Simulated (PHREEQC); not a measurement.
Part of a PHREEQC output (ion-association model, wateq4f.dat) (species under 1e-09 mol/kgw left out):

```
Initial solution 1.

-----------------------------Solution composition------------------------------

	Elements           Molality       Moles

	Cs                8.600e-04   8.600e-04
	F                 4.360e-03   4.360e-03
	P                 7.300e-04   7.300e-04

----------------------------Description of solution----------------------------

                                       pH  =   2.901      Charge balance
                                       pe  =   4.000
                        Activity of water  =   1.000
                 Ionic strength (mol/kgw)  =   2.177e-03
                       Mass of water (kg)  =   1.000e+00
                 Total alkalinity (eq/kg)  =  -4.230e-03
                       Temperature (°C)  =  25.00
                  Electrical balance (eq)  =  -4.670e-16
 Percent error, 100*(Cat-|An|)/(Cat+|An|)  =  -0.00
                               Iterations  =   8
                                  Total H  = 1.110181e+02
                                  Total O  = 5.550914e+01

----------------------------Distribution of species----------------------------

                                               Log       Log       Log    mole V
   Species          Molality    Activity  Molality  Activity     Gamma  cm³/mol

   H+              1.317e-03   1.255e-03    -2.881    -2.901    -0.021      0.00
   H2O             5.551e+01   9.999e-01     1.744    -0.000     0.000     18.07
Cs            8.600e-04
   Cs+             8.600e-04   8.168e-04    -3.066    -3.088    -0.022     (0)
F             4.360e-03
   HF              2.749e-03   2.750e-03    -2.561    -2.561     0.000     (0)
   F-              1.539e-03   1.461e-03    -2.813    -2.835    -0.023     (0)
   H2F2            1.970e-05   1.971e-05    -4.706    -4.705     0.000     (0)
   HF2-            1.624e-05   1.542e-05    -4.789    -4.812    -0.023     (0)
P             7.300e-04
   H2PO4-          6.210e-04   5.903e-04    -3.207    -3.229    -0.022     (0)
   H3PO4           1.090e-04   1.091e-04    -3.963    -3.962     0.000     (0)
   HPO4-2          3.580e-08   2.921e-08    -7.446    -7.534    -0.088     (0)

------------------------------Saturation indices-------------------------------

  Phase               SI** log IAP   log K(298 K,   1 atm)

  H2(g)           -13.80    -16.95   -3.15  H2
  H2O(g)           -1.51     -0.00    1.51  H2O
  O2(g)           -55.58    -58.47   -2.89  O2

**For a gas, SI = log10(fugacity). Fugacity = pressure * phi / 1 atm.
  For ideal gases, phi = 1.
```

What share of the P does its main species hold, and what mean charge does dissolved P carry?

H2PO4- holds 85 % of the P; over all its species the charge per P is -0.85.

This is a speciation only: nothing precipitates in the calculation. H3PO4, which wateq4f.dat lacks, is added to it with the constant of phreeqc.dat. Rows of some solids may be left out of the saturation table. The pe isn't typed and stays at its default of 4, so the indices of metals, sulfur and redox gases mean little.
